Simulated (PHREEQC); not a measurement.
PHREEQC input (ion-association model, phreeqc.dat):

```
SOLUTION 1
  temp 25
  units mmol/kgw
  pH 7 charge
  Cl 14
  S(6) 4.32
  Cu(2) 2.7
  Fe(3) 1.08
END
```

Output (species under 1e-10 mol/kgw left out):

```
Initial solution 1.

-----------------------------Solution composition------------------------------

	Elements           Molality       Moles

	Cl                1.400e-02   1.400e-02
	Cu(2)             2.700e-03   2.700e-03
	Fe(3)             1.080e-03   1.080e-03
	S(6)              4.320e-03   4.320e-03

----------------------------Description of solution----------------------------

                                       pH  =   1.950      Charge balance
                                       pe  =   4.000
    Specific Conductance (µS/cm,  25°C)  = 5480
                        Density (g/cm³)  =   0.99792
                               Volume (L)  =   1.00324
                        Activity of water  =   0.999
                 Ionic strength (mol/kgw)  =   2.390e-02
                       Mass of water (kg)  =   1.000e+00
                 Total alkalinity (eq/kg)  =  -1.616e-02
                       Temperature (°C)  =  25.00
                  Electrical balance (eq)  =   9.470e-15
 Percent error, 100*(Cat-|An|)/(Cat+|An|)  =   0.00
                               Iterations  =  12
                                  Total H  = 1.110266e+02
                                  Total O  = 5.552356e+01

----------------------------Distribution of species----------------------------

                                               Log       Log       Log    mole V
   Species          Molality    Activity  Molality  Activity     Gamma  cm³/mol

   H+              1.270e-02   1.121e-02    -1.896    -1.950    -0.054      0.00
   H2O             5.551e+01   9.994e-01     1.744    -0.000     0.000     18.07
Cl            1.400e-02
   Cl-             1.391e-02   1.194e-02    -1.857    -1.923    -0.066     18.19
   CuCl+           5.058e-05   4.349e-05    -4.296    -4.362    -0.066      0.75
   FeCl+2          3.652e-05   2.047e-05    -4.437    -4.689    -0.252     (0)
   FeCl2+          1.262e-06   1.092e-06    -5.899    -5.962    -0.063     (0)
   CuCl2           2.775e-07   2.790e-07    -6.557    -6.554     0.002     31.02
   FeCl3           1.297e-09   1.304e-09    -8.887    -8.885     0.002     (0)
Cu(2)         2.700e-03
   Cu+2            2.361e-03   1.353e-03    -2.627    -2.869    -0.242    -26.27
   CuSO4           2.885e-04   2.901e-04    -3.540    -3.538     0.002     13.09
   CuCl+           5.058e-05   4.349e-05    -4.296    -4.362    -0.066      0.75
   CuCl2           2.775e-07   2.790e-07    -6.557    -6.554     0.002     31.02
   CuOH+           1.403e-09   1.206e-09    -8.853    -8.919    -0.066     (0)
Fe(3)         1.080e-03
   FeSO4+          7.550e-04   6.533e-04    -3.122    -3.185    -0.063     (0)
   Fe+3            1.742e-04   5.674e-05    -3.759    -4.246    -0.487     (0)
   FeOH+2          5.829e-05   3.266e-05    -4.234    -4.486    -0.252     (0)
   FeCl+2          3.652e-05   2.047e-05    -4.437    -4.689    -0.252     (0)
   FeHSO4+2        3.556e-05   1.961e-05    -4.449    -4.708    -0.259     (0)
   Fe(SO4)2-       1.742e-05   1.501e-05    -4.759    -4.824    -0.065     (0)
   FeCl2+          1.262e-06   1.092e-06    -5.899    -5.962    -0.063     (0)
   Fe(OH)2+        1.112e-06   9.643e-07    -5.954    -6.016    -0.062     (0)
   Fe2(OH)2+4      3.107e-07   2.871e-08    -6.508    -7.542    -1.034     (0)
   FeCl3           1.297e-09   1.304e-09    -8.887    -8.885     0.002     (0)
   Fe3(OH)4+5      2.389e-10   5.785e-12    -9.622   -11.238    -1.616     (0)
S(6)          4.320e-03
   SO4-2           1.878e-03   1.050e-03    -2.726    -2.979    -0.253     14.98
   HSO4-           1.328e-03   1.144e-03    -2.877    -2.941    -0.065     40.39
   FeSO4+          7.550e-04   6.533e-04    -3.122    -3.185    -0.063     (0)
   CuSO4           2.885e-04   2.901e-04    -3.540    -3.538     0.002     13.09
   FeHSO4+2        3.556e-05   1.961e-05    -4.449    -4.708    -0.259     (0)
   Fe(SO4)2-       1.742e-05   1.501e-05    -4.759    -4.824    -0.065     (0)

------------------------------Saturation indices-------------------------------

  Phase               SI** log IAP   log K(298 K,   1 atm)

  Fe(OH)3(a)       -3.29      1.60    4.89  Fe(OH)3
  Goethite          2.60      1.60   -1.00  FeOOH
  H2(g)           -11.95    -15.05   -3.10  H2
  H2O(g)           -1.50     -0.00    1.50  H2O
  Hematite          7.22      3.21   -4.01  Fe2O3
  O2(g)           -59.39    -62.28   -2.89  O2

**For a gas, SI = log10(fugacity). Fugacity = pressure * phi / 1 atm.
  For ideal gases, phi = 1.
```

This is a speciation only: nothing precipitates in the calculation. Examples of supersaturated solids here: Hematite (slow to form), Goethite (slow to form). Others may be too. Rows of some solids may be left out of the saturation table. The pe isn't typed and stays at its default of 4, so the indices of metals, sulfur and redox gases mean little. The printed conductance leaves out ions that have no diffusion coefficient in the database.
